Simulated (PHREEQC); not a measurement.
Part of a PHREEQC output (ion-association model, wateq4f.dat) (species under 1e-09 mol/kgw left out):

```
Initial solution 1.

-----------------------------Solution composition------------------------------

	Elements           Molality       Moles

	Ni                2.400e-02   2.400e-02
	S(6)              2.406e-02   2.406e-02

----------------------------Description of solution----------------------------

                                       pH  =   4.192      Charge balance
                                       pe  =   4.000
                        Activity of water  =   0.999
                 Ionic strength (mol/kgw)  =   6.194e-02
                       Mass of water (kg)  =   1.000e+00
                 Total alkalinity (eq/kg)  =  -1.280e-04
                       Temperature (°C)  =  25.00
                  Electrical balance (eq)  =   3.144e-11
 Percent error, 100*(Cat-|An|)/(Cat+|An|)  =   0.00
                               Iterations  =   8
                                  Total H  = 1.110126e+02
                                  Total O  = 5.560247e+01

----------------------------Distribution of species----------------------------

                                               Log       Log       Log    mole V
   Species          Molality    Activity  Molality  Activity     Gamma  cm³/mol

   H+              7.610e-05   6.430e-05    -4.119    -4.192    -0.073      0.00
   H2O             5.551e+01   9.993e-01     1.744    -0.000     0.000     18.07
Ni            2.400e-02
   Ni+2            1.546e-02   6.617e-03    -1.811    -2.179    -0.369     (0)
   NiSO4           8.530e-03   8.653e-03    -2.069    -2.063     0.006     (0)
   Ni(SO4)2-2      7.283e-06   3.117e-06    -5.138    -5.506    -0.369     (0)
   NiOH+           1.755e-08   1.419e-08    -7.756    -7.848    -0.092     (0)
S(6)          2.406e-02
   SO4-2           1.547e-02   6.707e-03    -1.811    -2.173    -0.363     (0)
   NiSO4           8.530e-03   8.653e-03    -2.069    -2.063     0.006     (0)
   HSO4-           5.192e-05   4.193e-05    -4.285    -4.377    -0.093     (0)
   Ni(SO4)2-2      7.283e-06   3.117e-06    -5.138    -5.506    -0.369     (0)

------------------------------Saturation indices-------------------------------

  Phase               SI** log IAP   log K(298 K,   1 atm)

  Bunsenite        -6.25      6.20   12.45  NiO
  H2(g)           -16.38    -19.53   -3.15  H2
  H2O(g)           -1.51     -0.00    1.51  H2O
  Morenosite       -1.99     -4.35   -2.36  NiSO4:7H2O
  Ni(OH)2          -4.60      6.20   10.80  Ni(OH)2
  Ni4(OH)6SO4     -17.74     14.26   32.00  Ni4(OH)6SO4
  O2(g)           -50.42    -53.31   -2.89  O2
  Retgersite       -2.31     -4.35   -2.04  NiSO4:6H2O

**For a gas, SI = log10(fugacity). Fugacity = pressure * phi / 1 atm.
  For ideal gases, phi = 1.
```

What share of the Ni does its main species hold, and what mean charge does dissolved Ni carry?

Ni+2 holds 64 % of the Ni; over all its species the charge per Ni is 1.29.

No solid was allowed to form. Rows of some solids may be left out of the saturation table. The pe isn't typed and stays at its default of 4, so the indices of metals, sulfur and redox gases mean little.
